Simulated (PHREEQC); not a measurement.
0.031 mol of Quartz (SiO2) reacts with 1 kg of water at 25 °C by the database's rate law, with 5.5 m² per mol, salt factor 1. Oxygen alone is held at its pressure in air (log pO2 = -0.68). The system is closed to CO2. Precipitation was switched off in this run.

Base run: PHREEQC, ion-association model, phreeqc.dat. Each further column changes one thing. The table gives dissolved Si (mol/kgw).

```json
[
 {"time (s)": "100000", "base": "3.46e-10", "surface area ten times larger": "3.46e-9", "temperature from 25 to 40 °C": "1.97e-9"},
 {"time (s)": "251000", "base": "8.70e-10", "surface area ten times larger": "8.70e-9", "temperature from 25 to 40 °C": "4.95e-9"},
 {"time (s)": "1000000", "base": "3.46e-9", "surface area ten times larger": "3.46e-8", "temperature from 25 to 40 °C": "1.97e-8"},
 {"time (s)": "3980000", "base": "1.38e-8", "surface area ten times larger": "1.38e-7", "temperature from 25 to 40 °C": "7.84e-8"},
 {"time (s)": "1.00e7", "base": "3.46e-8", "surface area ten times larger": "3.46e-7", "temperature from 25 to 40 °C": "1.97e-7"},
 {"time (s)": "2.51e7", "base": "8.69e-8", "surface area ten times larger": "8.65e-7", "temperature from 25 to 40 °C": "4.94e-7"},
 {"time (s)": "1.00e8", "base": "3.46e-7", "surface area ten times larger": "3.41e-6", "temperature from 25 to 40 °C": "1.96e-6"}
]
```

 Away from 25 °C the constants follow the database's enthalpies or fits; those with neither stay at their 25 °C values.
